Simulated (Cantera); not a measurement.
An adiabatic, constant-volume homogeneous reactor starts with C₂H₄ : O₂ : N₂ = 1 : 5.08 : 19.1 (molar parts), equivalence ratio 0.59, at 1250 K and 7500 Torr. Integrator tolerance rtol = 1e-08.

Model: GRI-Mech 3.0 (53 species, 325 reactions), integrated in Cantera. GRI-Mech 3.0 was tuned for natural gas; its chemistry of ethylene as a main component is partial and can be far from experiment.

**Question.** What does this change do: pressure from 7500 Torr to 760 Torr?

**Answer.** 
```json
[
 {"quantity": "time of steepest temperature rise", "before": "0.297 ms", "after": "0.177 ms"},
 {"quantity": "temperature at 7.00 s", "before": "2757 K", "after": "2657 K"},
 {"quantity": "equilibrium temperature", "before": "2757 K", "after": "2657 K"},
 {"quantity": "x(C₂H₄) at 7.00 s", "before": "<1e-12 (gas-phase equilibrium <1e-12)", "after": "<1e-12 (gas-phase equilibrium <1e-12)"},
 {"quantity": "x(O₂) at 7.00 s", "before": "0.0726 (gas-phase equilibrium 0.0726)", "after": "0.0749 (gas-phase equilibrium 0.0749)"},
 {"quantity": "x(CH₂) at 7.00 s", "before": "<1e-12 (gas-phase equilibrium <1e-12)", "after": "<1e-12 (gas-phase equilibrium <1e-12)"},
 {"quantity": "x(C₂H₆) at 7.00 s", "before": "<1e-12 (gas-phase equilibrium <1e-12)", "after": "<1e-12 (gas-phase equilibrium <1e-12)"},
 {"quantity": "x(C₂H) at 7.00 s", "before": "<1e-12 (gas-phase equilibrium <1e-12)", "after": "<1e-12 (gas-phase equilibrium <1e-12)"}
]
```

**Question.** What does this change do: initial temperature 1250 to 1050 K?

**Answer.** 
| quantity | before | after |
|---|---|---|
| time of steepest temperature rise | 0.297 ms | 32.2 ms |
| temperature at 7.00 s | 2757 K | 2642 K |
| equilibrium temperature | 2757 K | 2642 K |
| x(C₂H₄) at 7.00 s | <1e-12 (gas-phase equilibrium <1e-12) | <1e-12 (gas-phase equilibrium <1e-12) |
| x(O₂) at 7.00 s | 0.0726 (gas-phase equilibrium 0.0726) | 0.0738 (gas-phase equilibrium 0.0738) |
| x(CH₂) at 7.00 s | <1e-12 (gas-phase equilibrium <1e-12) | <1e-12 (gas-phase equilibrium <1e-12) |
| x(C₂H₆) at 7.00 s | <1e-12 (gas-phase equilibrium <1e-12) | <1e-12 (gas-phase equilibrium <1e-12) |
| x(C₂H) at 7.00 s | <1e-12 (gas-phase equilibrium <1e-12) | <1e-12 (gas-phase equilibrium <1e-12) |
